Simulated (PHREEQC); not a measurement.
Part of a PHREEQC output (ion-association model, wateq4f.dat) (species under 1e-09 mol/kgw left out):

```
Initial solution 1.

-----------------------------Solution composition------------------------------

	Elements           Molality       Moles

	Cl                3.200e-02   3.200e-02
	Cu(2)             1.600e-02   1.600e-02

----------------------------Description of solution----------------------------

                                       pH  =   4.651      Charge balance
                                       pe  =   4.000
                        Activity of water  =   0.999
                 Ionic strength (mol/kgw)  =   4.670e-02
                       Mass of water (kg)  =   1.000e+00
                 Total alkalinity (eq/kg)  =   8.187e-11
                       Temperature (°C)  =  25.00
                  Electrical balance (eq)  =   1.433e-10
 Percent error, 100*(Cat-|An|)/(Cat+|An|)  =   0.00
                               Iterations  =   8
                                  Total H  = 1.110125e+02
                                  Total O  = 5.550624e+01

----------------------------Distribution of species----------------------------

                                               Log       Log       Log    mole V
   Species          Molality    Activity  Molality  Activity     Gamma  cm³/mol

   H+              2.609e-05   2.235e-05    -4.583    -4.651    -0.067      0.00
   H2O             5.551e+01   9.992e-01     1.744    -0.000     0.000     18.07
Cl            3.200e-02
   Cl-             3.135e-02   2.563e-02    -1.504    -1.591    -0.088     (0)
   CuCl+           6.325e-04   5.190e-04    -3.199    -3.285    -0.086     (0)
   CuCl2           7.067e-06   7.143e-06    -5.151    -5.146     0.005     (0)
Cu(2)         1.600e-02
   Cu+2            1.533e-02   7.525e-03    -1.814    -2.124    -0.309     (0)
   CuCl+           6.325e-04   5.190e-04    -3.199    -3.285    -0.086     (0)
   Cu2(OH)2+2      1.069e-05   4.953e-06    -4.971    -5.305    -0.334     (0)
   CuCl2           7.067e-06   7.143e-06    -5.151    -5.146     0.005     (0)
   CuOH+           4.100e-06   3.364e-06    -5.387    -5.473    -0.086     (0)
   Cu(OH)2         3.109e-07   3.143e-07    -6.507    -6.503     0.005     (0)

------------------------------Saturation indices-------------------------------

  Phase               SI** log IAP   log K(298 K,   1 atm)

  Atacamite         0.77      8.11    7.34  Cu2(OH)3Cl
  Cu(OH)2          -1.46      7.18    8.64  Cu(OH)2
  H2(g)           -17.30    -20.45   -3.15  H2
  H2O(g)           -1.51     -0.00    1.51  H2O
  Melanothallite   -9.04     -5.31    3.73  CuCl2
  O2(g)           -48.59    -51.48   -2.89  O2
  Tenorite         -0.44      7.18    7.62  CuO

**For a gas, SI = log10(fugacity). Fugacity = pressure * phi / 1 atm.
  For ideal gases, phi = 1.
```

Problem. What share of the Cu does its main species hold, and what mean charge does dissolved Cu carry?

Solution. Cu+2 holds 96 % of the Cu; over all its species the charge per Cu is 1.96.

Precipitation was switched off in this run. Examples of supersaturated solids here: Atacamite. Others may be too. Complexes and solids missing from the database can't appear. Rows of some solids may be left out of the saturation table. The pe isn't typed and stays at its default of 4, so the indices of metals, sulfur and redox gases mean little.
